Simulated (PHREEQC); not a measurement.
Part of a PHREEQC output (ion-association model, phreeqc.dat) (species under 1e-09 mol/kgw left out):

```
Initial solution 1.

-----------------------------Solution composition------------------------------

	Elements           Molality       Moles

	Ca                6.500e-03   6.500e-03
	Cl                6.600e-04   6.600e-04
	K                 6.600e-04   6.600e-04
	Na                9.800e-04   9.800e-04
	P                 4.900e-04   4.900e-04
	S(6)              6.500e-03   6.500e-03

----------------------------Description of solution----------------------------

                                       pH  =   7.833      Charge balance
                                       pe  =   4.000
    Specific Conductance (µS/cm,  25°C)  = 1292
                        Density (g/cm³)  =   0.99802
                               Volume (L)  =   1.00299
                        Activity of water  =   1.000
                 Ionic strength (mol/kgw)  =   2.138e-02
                       Mass of water (kg)  =   1.000e+00
                 Total alkalinity (eq/kg)  =   4.900e-04
                       Temperature (°C)  =  25.00
                  Electrical balance (eq)  =   1.546e-13
 Percent error, 100*(Cat-|An|)/(Cat+|An|)  =   0.00
                               Iterations  =   9
                                  Total H  = 1.110129e+02
                                  Total O  = 5.553418e+01

----------------------------Distribution of species----------------------------

                                               Log       Log       Log    mole V
   Species          Molality    Activity  Molality  Activity     Gamma  cm³/mol

   OH-             7.988e-07   6.896e-07    -6.098    -6.161    -0.064     -3.98
   H+              1.654e-08   1.467e-08    -7.781    -7.833    -0.052      0.00
   H2O             5.551e+01   9.998e-01     1.744    -0.000     0.000     18.07
Ca            6.500e-03
   Ca+2            4.834e-03   2.801e-03    -2.316    -2.553    -0.237    -17.80
   CaSO4           1.433e-03   1.440e-03    -2.844    -2.842     0.002      7.50
   CaHPO4          1.947e-04   1.957e-04    -3.711    -3.708     0.002     (0)
   CaPO4-          3.616e-05   3.155e-05    -4.442    -4.501    -0.059     (0)
   CaH2PO4+        2.473e-06   2.158e-06    -5.607    -5.666    -0.059     (0)
   CaOH+           3.651e-08   3.167e-08    -7.438    -7.499    -0.062     (0)
Cl            6.600e-04
   Cl-             6.600e-04   5.707e-04    -3.180    -3.244    -0.063     18.18
K             6.600e-04
   K+              6.468e-04   5.588e-04    -3.189    -3.253    -0.064      9.11
   KSO4-           1.301e-05   1.135e-05    -4.886    -4.945    -0.059     34.21
   KHPO4-          1.591e-07   1.388e-07    -6.798    -6.857    -0.059     38.24
Na            9.800e-04
   Na+             9.658e-04   8.400e-04    -3.015    -3.076    -0.061     -1.32
   NaSO4-          1.395e-05   1.217e-05    -4.855    -4.915    -0.059     14.74
   NaHPO4-         2.392e-07   2.087e-07    -6.621    -6.680    -0.059     35.03
P             4.900e-04
   HPO4-2          2.217e-04   1.274e-04    -3.654    -3.895    -0.241      7.14
   CaHPO4          1.947e-04   1.957e-04    -3.711    -3.708     0.002     (0)
   CaPO4-          3.616e-05   3.155e-05    -4.442    -4.501    -0.059     (0)
   H2PO4-          3.452e-05   3.012e-05    -4.462    -4.521    -0.059     33.34
   CaH2PO4+        2.473e-06   2.158e-06    -5.607    -5.666    -0.059     (0)
   NaHPO4-         2.392e-07   2.087e-07    -6.621    -6.680    -0.059     35.03
   KHPO4-          1.591e-07   1.388e-07    -6.798    -6.857    -0.059     38.24
   PO4-3           1.431e-08   3.915e-09    -7.844    -8.407    -0.563    -22.29
S(6)          6.500e-03
   SO4-2           5.040e-03   2.891e-03    -2.298    -2.539    -0.241     14.94
   CaSO4           1.433e-03   1.440e-03    -2.844    -2.842     0.002      7.50
   NaSO4-          1.395e-05   1.217e-05    -4.855    -4.915    -0.059     14.74
   KSO4-           1.301e-05   1.135e-05    -4.886    -4.945    -0.059     34.21
   HSO4-           4.755e-09   4.124e-09    -8.323    -8.385    -0.062     40.38

------------------------------Saturation indices-------------------------------

  Phase               SI** log IAP   log K(298 K,   1 atm)

  Gypsum           -0.51     -5.09   -4.58  CaSO4:2H2O
  H2(g)           -23.72    -26.82   -3.10  H2
  H2O(g)           -1.50     -0.00    1.50  H2O
  Halite           -7.89     -6.32    1.57  NaCl
  Hydroxyapatite   10.31      6.89   -3.42  Ca5(PO4)3OH
  O2(g)           -35.85    -38.75   -2.89  O2
  Sylvite          -7.40     -6.50    0.90  KCl

**For a gas, SI = log10(fugacity). Fugacity = pressure * phi / 1 atm.
  For ideal gases, phi = 1.
```

Task: What share of the Na does its main species hold, and what mean charge does dissolved Na carry?

Result: Na+ holds 99 % of the Na; over all its species the charge per Na is 0.97.

No solid was allowed to form. Examples of supersaturated solids here: Hydroxyapatite. Others may be too. Rows of some solids may be left out of the saturation table. The pe isn't typed and stays at its default of 4, so the indices of metals, sulfur and redox gases mean little.
